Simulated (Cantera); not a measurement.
Source: NASA polynomial tables (part measured, part estimated), evaluated in Cantera. Values are per mole of reaction as written; species without (g) are pure solids or liquids, kept so even where they would boil at 1 bar. TiC: taken at fixed stoichiometry.

TiCl₄(g) + 3 H(g) + C = TiCl₃ + CH₃Cl(g), with ΔH° = -694.6 kJ and ΔS° = -330.9 J/K at 300 K.

Task: How far is the shortcut ΔG° ≈ ΔH°(300 K) − T·ΔS°(300 K) from the full temperature-dependent value at 350, 360, 370, 380, 390, 400, 410, 420, 430, 440, 450 K?

Result: 
```json
[
 {"T (K)": "350", "shortcut (kJ)": "-578.8", "full (kJ)": "-578.7", "difference (kJ)": "-0.1", "difference in log10 K": "0.02"},
 {"T (K)": "360", "shortcut (kJ)": "-575.5", "full (kJ)": "-575.3", "difference (kJ)": "-0.2", "difference in log10 K": "0.02"},
 {"T (K)": "370", "shortcut (kJ)": "-572.2", "full (kJ)": "-571.9", "difference (kJ)": "-0.2", "difference in log10 K": "0.03"},
 {"T (K)": "380", "shortcut (kJ)": "-568.8", "full (kJ)": "-568.6", "difference (kJ)": "-0.3", "difference in log10 K": "0.04"},
 {"T (K)": "390", "shortcut (kJ)": "-565.5", "full (kJ)": "-565.2", "difference (kJ)": "-0.4", "difference in log10 K": "0.05"},
 {"T (K)": "400", "shortcut (kJ)": "-562.2", "full (kJ)": "-561.8", "difference (kJ)": "-0.4", "difference in log10 K": "0.06"},
 {"T (K)": "410", "shortcut (kJ)": "-558.9", "full (kJ)": "-558.4", "difference (kJ)": "-0.5", "difference in log10 K": "0.07"},
 {"T (K)": "420", "shortcut (kJ)": "-555.6", "full (kJ)": "-555.0", "difference (kJ)": "-0.6", "difference in log10 K": "0.08"},
 {"T (K)": "430", "shortcut (kJ)": "-552.3", "full (kJ)": "-551.6", "difference (kJ)": "-0.7", "difference in log10 K": "0.09"},
 {"T (K)": "440", "shortcut (kJ)": "-549.0", "full (kJ)": "-548.2", "difference (kJ)": "-0.8", "difference in log10 K": "0.10"},
 {"T (K)": "450", "shortcut (kJ)": "-545.7", "full (kJ)": "-544.8", "difference (kJ)": "-0.9", "difference in log10 K": "0.11"}
]
```
The shortcut ignores the heat-capacity change of the reaction.
